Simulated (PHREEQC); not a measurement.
Solution (25 °C): 0.11 mol KCl and 0.00058 mol H4SiO4 per kg of water. Closed to the air; pH follows from the charge balance.

The numbers come from PHREEQC with the Pitzer model, pitzer.dat.

Task: Give the saturation index SI = log(IAP/K) of Sylvite (KCl), SiO2(a) (SiO2), before anything precipitates. Which could form?

Result: Sylvite -3.06; SiO2(a) -0.57. All of them are undersaturated. (pH 6.49.)

A positive SI says that a solid can form, not how fast.
